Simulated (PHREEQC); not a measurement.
0.029 mol of Quartz (SiO2) reacts with 1 kg of water at 25 °C by the database's rate law, with 3.2 m² per mol, salt factor 1. O2 is buffered at 0.21 atm. The system is closed to CO2. Nothing may precipitate in this run.

Base run: PHREEQC, ion-association model, phreeqc.dat. Each further column changes one thing. The table gives dissolved Si (mol/kgw).

```
time (s)      base  surface area ten times larger  temperature from 25 to 40 °C
--------  --------  -----------------------------  ----------------------------
187500    3.54e-10                        3.54e-9                       2.01e-9
375000    7.07e-10                        7.07e-9                       4.02e-9
562500     1.06e-9                        1.06e-8                       6.04e-9
750000     1.41e-9                        1.41e-8                       8.05e-9
1120000    2.12e-9                        2.12e-8                       1.21e-8
1310000    2.47e-9                        2.47e-8                       1.41e-8
1500000    2.83e-9                        2.83e-8                       1.61e-8
1690000    3.18e-9                        3.18e-8                       1.81e-8
1880000    3.54e-9                        3.54e-8                       2.01e-8
2060000    3.89e-9                        3.89e-8                       2.21e-8
2440000    4.60e-9                        4.60e-8                       2.62e-8
2620000    4.95e-9                        4.95e-8                       2.82e-8
2810000    5.30e-9                        5.30e-8                       3.02e-8
3000000    5.66e-9                        5.66e-8                       3.22e-8
```

 Away from 25 °C the constants follow the database's enthalpies or fits; those with neither stay at their 25 °C values.
